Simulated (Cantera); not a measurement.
Input: 1 mol C2H2, 0.56 mol O2, 14 mol N2, 5.4 mol H2, at 1.00 bar.

Cantera equilibrium calculation (NASA polynomials, part measured and part estimated; ideal gas, pure solids and liquids). Candidate condensed phases: C, C6H6, C7H8, C8H18, H2O; 136 gas species. Kinetics and transport are ignored.

Problem. At 500 °C, list the 6 most abundant gas species with their mole fractions, and the condensed phases.

Solution. N2 0.720, H2 0.168, CH4 0.0601, H2O 0.0403, CO2 0.00615, CO 0.00502. Condensed: C(graphite).
